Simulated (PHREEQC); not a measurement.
PHREEQC input (ion-association model, wateq4f.dat):

```
SOLUTION 1
  temp 20
  units mol/kgw
  pH 7 charge
  Cl 0.05057
  Li 0.00057
  S(6) 0.0213
  Fe(3) 0.0142
END
```

Output:

```
Initial solution 1.

-----------------------------Solution composition------------------------------

	Elements           Molality       Moles

	Cl                5.057e-02   5.057e-02
	Fe(3)             1.420e-02   1.420e-02
	Li                5.700e-04   5.700e-04
	S(6)              2.130e-02   2.130e-02

----------------------------Description of solution----------------------------

                                       pH  =   1.452      Charge balance
                                       pe  =   4.000
                        Activity of water  =   0.998
                 Ionic strength (mol/kgw)  =   7.728e-02
                       Mass of water (kg)  =   1.000e+00
                 Total alkalinity (eq/kg)  =  -7.840e-02
                       Temperature (°C)  =  20.00
                  Electrical balance (eq)  =   1.299e-10
 Percent error, 100*(Cat-|An|)/(Cat+|An|)  =   0.00
                               Iterations  =  14
                                  Total H  = 1.110627e+02
                                  Total O  = 5.559157e+01

----------------------------Distribution of species----------------------------

                                               Log       Log       Log    mole V
   Species          Molality    Activity  Molality  Activity     Gamma  cm³/mol

   H+              4.220e-02   3.532e-02    -1.375    -1.452    -0.077      0.00
   OH-             2.452e-13   1.918e-13   -12.610   -12.717    -0.107     (0)
   H2O             5.551e+01   9.980e-01     1.744    -0.001     0.000     18.05
Cl            5.057e-02
   Cl-             4.928e-02   3.866e-02    -1.307    -1.413    -0.105     (0)
   FeCl+2          1.063e-03   4.366e-04    -2.974    -3.360    -0.386     (0)
   FeCl2+          1.111e-04   8.859e-05    -3.954    -4.053    -0.098     (0)
   FeCl3           3.364e-07   3.425e-07    -6.473    -6.465     0.008     (0)
Fe(3)         1.420e-02
   FeSO4+          8.741e-03   6.998e-03    -2.058    -2.155    -0.097     (0)
   Fe+3            2.178e-03   4.394e-04    -2.662    -3.357    -0.695     (0)
   FeHSO4+2        1.646e-03   6.657e-04    -2.784    -3.177    -0.393     (0)
   FeCl+2          1.063e-03   4.366e-04    -2.974    -3.360    -0.386     (0)
   Fe(SO4)2-       3.059e-04   2.440e-04    -3.514    -3.613    -0.098     (0)
   FeOH+2          1.447e-04   5.942e-05    -3.840    -4.226    -0.386     (0)
   FeCl2+          1.111e-04   8.859e-05    -3.954    -4.053    -0.098     (0)
   Fe2(OH)2+4      4.383e-06   1.173e-07    -5.358    -6.931    -1.573     (0)
   Fe(OH)2+        5.696e-07   4.585e-07    -6.244    -6.339    -0.094     (0)
   FeCl3           3.364e-07   3.425e-07    -6.473    -6.465     0.008     (0)
   Fe3(OH)4+5      5.145e-09   1.796e-11    -8.289   -10.746    -2.457     (0)
   Fe(OH)3         1.313e-12   1.337e-12   -11.882   -11.874     0.008     (0)
   Fe(OH)4-        3.489e-20   2.809e-20   -19.457   -19.552    -0.094     (0)
H(0)          1.825e-14
   H2              9.127e-15   9.291e-15   -14.040   -14.032     0.008     (0)
Li            5.700e-04
   Li+             5.659e-04   4.590e-04    -3.247    -3.338    -0.091     (0)
   LiSO4-          4.069e-06   3.257e-06    -5.391    -5.487    -0.097     (0)
O(0)          0.000e+00
   O2              0.000e+00   0.000e+00   -65.967   -65.959     0.008     (0)
S(6)          2.130e-02
   FeSO4+          8.741e-03   6.998e-03    -2.058    -2.155    -0.097     (0)
   HSO4-           6.311e-03   5.017e-03    -2.200    -2.300    -0.100     (0)
   SO4-2           3.985e-03   1.626e-03    -2.400    -2.789    -0.389     (0)
   FeHSO4+2        1.646e-03   6.657e-04    -2.784    -3.177    -0.393     (0)
   Fe(SO4)2-       3.059e-04   2.440e-04    -3.514    -3.613    -0.098     (0)
   LiSO4-          4.069e-06   3.257e-06    -5.391    -5.487    -0.097     (0)

------------------------------Saturation indices-------------------------------

  Phase               SI** log IAP   log K(293 K,   1 atm)

  Fe(OH)2.7Cl.3     3.18      0.14   -3.04  Fe(OH)2.7Cl0.3
  Fe(OH)3(a)       -3.89      1.00    4.89  Fe(OH)3
  Goethite          1.82      1.00   -0.82  FeOOH
  H2(g)           -10.90    -14.03   -3.13  H2
  H2O(g)           -1.64     -0.00    1.64  H2O
  Hematite          5.62      1.99   -3.62  Fe2O3
  JarositeH        -3.70     -8.40   -4.70  (H3O)Fe3(SO4)2(OH)6
  Maghemite        -4.39      1.99    6.39  Fe2O3
  O2(g)           -63.10    -65.96   -2.85  O2

**For a gas, SI = log10(fugacity). Fugacity = pressure * phi / 1 atm.
  For ideal gases, phi = 1.
```

Precipitation was switched off in this run. The solution is supersaturated, for example in Hematite (slow to form), Goethite (slow to form), so a real one may precipitate; this is no full list. Rows of some solids may be left out of the saturation table. The pe isn't typed and stays at its default of 4, so the indices of metals, sulfur and redox gases mean little.
